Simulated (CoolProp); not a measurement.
A single-stage vapour-compression cycle with CF3OCH3 (HFE-143m): evaporating at 253.15 K (dew point), condensing at 322.15 K (bubble point), superheat 0 K, subcooling 0 K, compressor efficiency 0.8, no pressure losses. Each further row changes one setting.

Model: reference Helmholtz-energy equation of state, Akasaka 2012, in CoolProp.

```
case                              cooling COP  pressure ratio  discharge temperature (K)  refrigerating effect (kJ/kg)  volumetric capacity (kJ/m³)
--------------------------------  -----------  --------------  -------------------------  ----------------------------  ---------------------------
as stated                                1.92            9.28                      334.8                           112                          666
evaporating temperature 258.15 K         2.18            7.54                      333.2                           115                          835
condensing temperature 317.15 K          2.18      (withheld)                      329.6                           120                          712
subcooling 5 K                     (withheld)            9.28                      334.8                           120                          713
superheat 10 K                           1.97            9.28                      345.0                    (withheld)                          686
compressor efficiency 0.7          (withheld)            9.28                 (withheld)                           112                          666
```

Q: What belongs in the gaps?

A: 
- condensing temperature 317.15 K, pressure ratio: 8.18
- subcooling 5 K, cooling COP: 2.06
- superheat 10 K, refrigerating effect (kJ/kg): 121
- compressor efficiency 0.7, cooling COP: 1.68
- compressor efficiency 0.7, discharge temperature (K): 341.8
